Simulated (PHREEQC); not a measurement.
PHREEQC input (ion-association model, wateq4f.dat):

```
SOLUTION_MASTER_SPECIES
  An  An-  0  An  62.0  # stands for a non-complexing anion
SOLUTION_SPECIES
  An- = An-
    -log_k 0
    -gamma 3.0 0
PHASES
  Fix_H+
    H+ = H+
    -log_k 0
SOLUTION 1
  temp 25
  units mmol/kgw
  pH 7 charge
  As(5) 0.00043
  Na 5.00086
  S(6) 0.019
  Zn 0.019
  Cl 0.00054
  Ca 0.00027
  An 5
END
SELECTED_OUTPUT 1
  -reset false
  -pH true
  -pe true
  -ionic_strength true
  -water true
  -totals As Ca Cl Na S Zn As(3) As(5) S(-2) S(6)
  -molalities Hfo_wOH Hfo_wOH2+ Hfo_wO- Hfo_sOH Hfo_sOH2+ Hfo_sO- Hfo_sOZn+ Hfo_wOZn+ Hfo_wH2AsO4 Hfo_wHAsO4-
    Hfo_wOHAsO4-3 Hfo_wSO4- Hfo_wOHSO4-2 Hfo_sOHCa+2 Hfo_wOCa+
  -saturation_indices Gypsum Portlandite Zn(OH)2-e Zn4(OH)6SO4 Zn5(OH)8Cl2 Ca3(AsO4)2:4w Zn3(AsO4)2:2.5w Halite Mirabilite Goslarite
USER_PUNCH 1
  -headings sigma psi
  10 PUNCH EDL("sigma", "Hfo"), EDL("psi", "Hfo")
PRINT
  -reset false
USE solution 1
SURFACE 1
  Hfo_wOH 0.000211236 600 0.094
  Hfo_sOH 5.2809e-06
EQUILIBRIUM_PHASES 1
  Fix_H+ -3 HAn 10
    -force_equality true
  O2(g) -0.68 10
END
# ... the last block is repeated for the other 12 points of pH, with NaOH or the acid as the point needs
```

Selected output (columns that matter, 10 of 13 rows; pH added in front):

```
pH	mu	As	Ca	Na	S	Zn	si_Gypsum	si_Portlandite	si_Zn(OH)2-e	si_Zn4(OH)6SO4	si_Zn5(OH)8Cl2	si_Ca3(AsO4)2:4w	si_Halite	si_Mirabilite
3	0.0062102	1.5112e-12	2.7e-07	0.0050009	4.9001e-09	1.9e-05	-10.622	-23.51	-10.361	-38.334	-51.411	-50.705	-10.223	-12.053
3.5	0.0054572	1.01e-12	2.7e-07	0.0050009	7.7371e-09	1.9e-05	-10.387	-22.502	-9.353	-35.077	-47.369	-48.931	-10.219	-11.822
4.5	0.0051234	1.2259e-12	2.7e-07	0.0050009	7.4484e-08	1.8981e-05	-9.3866	-20.499	-7.3498	-28.068	-39.352	-44.708	-10.217	-10.823
5	0.0050899	1.6781e-12	2.7e-07	0.0050009	3.3968e-07	1.8851e-05	-8.7261	-19.498	-6.3525	-24.419	-35.365	-42.435	-10.217	-10.163
5.5	0.0050741	2.418e-12	2.7e-07	0.0050009	1.6359e-06	1.8011e-05	-8.0429	-18.498	-5.3723	-20.814	-31.463	-40.133	-10.217	-9.48
6.5	0.0050575	3.115e-12	2.6998e-07	0.0050009	1.2261e-05	1.2587e-05	-7.1678	-16.498	-3.5294	-14.568	-24.249	-36.1	-10.217	-8.6046
7	0.0050544	4.6193e-12	2.6995e-07	0.0050118	1.6995e-05	7.1812e-06	-7.0259	-15.499	-2.7763	-12.413	-21.483	-34.091	-10.216	-8.4606
7.5	0.0050558	1.3974e-11	2.6969e-07	0.0050297	1.8645e-05	1.7643e-06	-6.986	-14.499	-2.3977	-11.858	-20.59	-31.736	-10.214	-8.417
8.5	0.0050611	6.4488e-10	2.4751e-07	0.0050426	1.8995e-05	5.2285e-08	-7.0152	-12.537	-2.2555	-13.281	-21.879	-26.282	-10.213	-8.4067
9	0.0050699	5.1398e-09	1.4712e-07	0.0050533	1.8999e-05	2.8762e-08	-7.2413	-11.763	-2.2215	-14.145	-22.709	-24.139	-10.212	-8.4049
```

The database has no arsenate complexes of Zn, Ca. The oxide is taken as insoluble; below pH 4 it would dissolve.
